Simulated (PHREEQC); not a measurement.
Part of a PHREEQC output (ion-association model, wateq4f.dat) (species under 1e-09 mol/kgw left out):

```
Initial solution 1.

-----------------------------Solution composition------------------------------

	Elements           Molality       Moles

	F                 2.900e-02   2.900e-02
	P                 3.000e-04   3.000e-04
	Si                2.100e-06   2.100e-06

----------------------------Description of solution----------------------------

                                       pH  =   2.388      Charge balance
                                       pe  =   4.000
                        Activity of water  =   0.999
                 Ionic strength (mol/kgw)  =   4.372e-03
                       Mass of water (kg)  =   1.000e+00
                 Total alkalinity (eq/kg)  =  -2.930e-02
                       Temperature (°C)  =  25.00
                  Electrical balance (eq)  =  -3.359e-14
 Percent error, 100*(Cat-|An|)/(Cat+|An|)  =  -0.00
                               Iterations  =  12
                                  Total H  = 1.110423e+02
                                  Total O  = 5.550742e+01

----------------------------Distribution of species----------------------------

                                               Log       Log       Log    mole V
   Species          Molality    Activity  Molality  Activity     Gamma  cm³/mol

   H+              4.370e-03   4.095e-03    -2.360    -2.388    -0.028      0.00
   H2O             5.551e+01   9.995e-01     1.744    -0.000     0.000     18.07
F             2.900e-02
   HF              2.197e-02   2.199e-02    -1.658    -1.658     0.000     (0)
   F-              3.849e-03   3.581e-03    -2.415    -2.446    -0.031     (0)
   H2F2            1.259e-03   1.260e-03    -2.900    -2.899     0.000     (0)
   HF2-            3.248e-04   3.022e-04    -3.488    -3.520    -0.031     (0)
   SiF6-2          2.100e-06   1.587e-06    -5.678    -5.799    -0.122     (0)
P             3.000e-04
   H2PO4-          1.921e-04   1.792e-04    -3.717    -3.747    -0.030     (0)
   H3PO4           1.079e-04   1.080e-04    -3.967    -3.966     0.000     (0)
   HPO4-2          3.595e-09   2.717e-09    -8.444    -8.566    -0.122     (0)
Si            2.100e-06
   SiF6-2          2.100e-06   1.587e-06    -5.678    -5.799    -0.122     (0)

------------------------------Saturation indices-------------------------------

  Phase               SI** log IAP   log K(298 K,   1 atm)

  Chalcedony       -8.20    -11.75   -3.55  SiO2
  Cristobalite     -8.17    -11.75   -3.59  SiO2
  H2(g)           -12.78    -15.93   -3.15  H2
  H2O(g)           -1.51     -0.00    1.51  H2O
  O2(g)           -57.64    -60.53   -2.89  O2
  Quartz           -7.77    -11.75   -3.98  SiO2
  Silicagel        -8.73    -11.75   -3.02  SiO2
  SiO2(a)          -9.04    -11.75   -2.71  SiO2

**For a gas, SI = log10(fugacity). Fugacity = pressure * phi / 1 atm.
  For ideal gases, phi = 1.
```

### Question
What share of the P does its main species hold, and what mean charge does dissolved P carry?

### Answer
H2PO4- holds 64 % of the P; over all its species the charge per P is -0.64.

No solid was allowed to form. Complexes and solids missing from the database can't appear. wateq4f.dat counts part of the HF as a dimer, H2F2, which phreeqc.dat doesn't know; its constant is uncertain. H3PO4, which wateq4f.dat lacks, is added to it with the constant of phreeqc.dat. SiF6-2 is the database's only silicon fluoride. Rows of some solids may be left out of the saturation table. The pe isn't typed and stays at its default of 4, so the indices of metals, sulfur and redox gases mean little.
